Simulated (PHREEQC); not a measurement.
PHREEQC input (ion-association model, phreeqc.dat):

```
SOLUTION 1
  temp 25
  units mol/kgw
  pH 7 charge
  S(6) 0.4676
  Cu(2) 0.44
  Al 0.0184
END
```

Output (species under 1e-12 mol/kgw left out):

```
Initial solution 1.

-----------------------------Solution composition------------------------------

	Elements           Molality       Moles

	Al                1.840e-02   1.840e-02
	Cu(2)             4.400e-01   4.400e-01
	S(6)              4.676e-01   4.676e-01

----------------------------Description of solution----------------------------

                                       pH  =   4.314      Charge balance
                                       pe  =   4.000
    Specific Conductance (µS/cm,  25°C)  = 23246
                        Density (g/cm³)  =   1.06838
                               Volume (L)  =   1.00468
                        Activity of water  =   0.989
                 Ionic strength (mol/kgw)  =   7.992e-01
                       Mass of water (kg)  =   1.000e+00
                 Total alkalinity (eq/kg)  =   1.598e-09
                       Temperature (°C)  =  25.00
                  Electrical balance (eq)  =   2.030e-09
 Percent error, 100*(Cat-|An|)/(Cat+|An|)  =   0.00
                               Iterations  =  12
                                  Total H  = 1.110130e+02
                                  Total O  = 5.737689e+01

----------------------------Distribution of species----------------------------

                                               Log       Log       Log    mole V
   Species          Molality    Activity  Molality  Activity     Gamma  cm³/mol

   H+              6.475e-05   4.854e-05    -4.189    -4.314    -0.125      0.00
   OH-             3.461e-10   2.062e-10    -9.461    -9.686    -0.225     -2.42
   H2O             5.551e+01   9.889e-01     1.744    -0.005     0.000     18.07
Al            1.840e-02
   Al(SO4)2-       9.070e-03   5.770e-03    -2.042    -2.239    -0.196     (0)
   AlSO4+          8.583e-03   5.461e-03    -2.066    -2.263    -0.196     (0)
   Al+3            6.914e-04   5.168e-05    -3.160    -4.287    -1.126    -40.14
   AlOH+2          5.306e-05   1.046e-05    -4.275    -4.981    -0.705    -26.57
   Al(OH)2+        2.506e-06   1.670e-06    -5.601    -5.777    -0.176     (0)
   AlHSO4+2        6.997e-08   2.350e-08    -7.155    -7.629    -0.474     (0)
   Al(OH)3         4.170e-09   5.013e-09    -8.380    -8.300     0.080     (0)
   Al(OH)4-        3.025e-10   1.925e-10    -9.519    -9.716    -0.196     (0)
Cu(2)         4.400e-01
   CuSO4           2.435e-01   2.927e-01    -0.613    -0.534     0.080     13.09
   Cu+2            1.963e-01   4.291e-02    -0.707    -1.367    -0.660    -25.23
   Cu2(OH)2+2      9.954e-05   3.343e-05    -4.002    -4.476    -0.474     (0)
   CuOH+           1.417e-05   8.741e-06    -4.849    -5.058    -0.210     (0)
   Cu(OH)2         3.095e-07   3.721e-07    -6.509    -6.429     0.080     (0)
S(6)          4.676e-01
   CuSO4           2.435e-01   2.927e-01    -0.613    -0.534     0.080     13.09
   SO4-2           1.972e-01   3.341e-02    -0.705    -1.476    -0.771     17.77
   Al(SO4)2-       9.070e-03   5.770e-03    -2.042    -2.239    -0.196     (0)
   AlSO4+          8.583e-03   5.461e-03    -2.066    -2.263    -0.196     (0)
   HSO4-           2.071e-04   1.577e-04    -3.684    -3.802    -0.118     41.02
   AlHSO4+2        6.997e-08   2.350e-08    -7.155    -7.629    -0.474     (0)

------------------------------Saturation indices-------------------------------

  Phase               SI** log IAP   log K(298 K,   1 atm)

  Al(OH)3(a)       -2.16      8.64   10.80  Al(OH)3
  Gibbsite          0.53      8.64    8.11  Al(OH)3
  H2(g)           -16.68    -19.78   -3.10  H2
  H2O(g)           -1.51     -0.00    1.50  H2O
  O2(g)           -49.94    -52.83   -2.89  O2

**For a gas, SI = log10(fugacity). Fugacity = pressure * phi / 1 atm.
  For ideal gases, phi = 1.
```

This is a speciation only: nothing precipitates in the calculation. Saturation is exceeded, for instance for Gibbsite (slow to form); the values hold only as long as no solid forms. The ionic strength is past about 0.7 mol/kgw, beyond the range of this activity model, so the values are rough. Species that the database lacks are ignored. Rows of some solids may be left out of the saturation table. The pe isn't typed and stays at its default of 4, so the indices of metals, sulfur and redox gases mean little. The printed conductance leaves out ions that have no diffusion coefficient in the database.
